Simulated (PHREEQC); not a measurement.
Reverse-osmosis reject (model solution)

A made-up water analysis in mmol/kgw, 20 °C, pH 6.35, pe 9.8: Na 2.19; K 10.6; Ca 5.02; Mg 0.569; Cl 13.4; S(6) 4.56; Alkalinity (meq/kgw) 0.788; Br 0.242; Ba 0.02; Cd 0.0221; Si 0.0784; Pb 0.00555.

Na is adjusted to close the charge balance.
Valence states are taken as typed.

Model: ion-association model, wateq4f.dat, run in PHREEQC.

No solid was allowed to form.

Problem. Estimate the ionic strength.

Solution. ionic strength 0.0298 mol/kgw.

Problem. In which forms is Mg present?

Solution. Mg+2 82 %, MgSO4 17 % of the Mg.

Examples of supersaturated solids here: Barite. Others may be too. Complexes and solids missing from the database can't appear.
